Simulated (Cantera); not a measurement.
Input: 1 mol Al, 1.1 mol F₂, 3.9 mol H₂, at 927 °C and 0.353 Torr.

Equilibrium computed with Cantera from the NASA thermochemical tables; the gas is ideal and each condensed phase is pure. Candidate condensed phases: Al, AlF₃; 18 gas species. The tables' values for AlF₂ are old estimates; treat these amounts as uncertain. Equilibrium is a limit: real reactors are often held back by kinetics, nucleation or transport.

Problem. What is the equilibrium state?

Solution. 
```json
{
 "x(H₂)": "0.795",
 "x(AlF₃)": "0.117",
 "x(AlF)": "0.0770",
 "x(AlF₂)": "0.0102",
 "x(HF)": "0.000910",
 "x(Al₂F₆)": "8.39e-5",
 "x(H)": "8.12e-6",
 "gas_amount": "4.902 mol",
 "log10 activity of Al(l) (absent)": "-3.20"
}
```
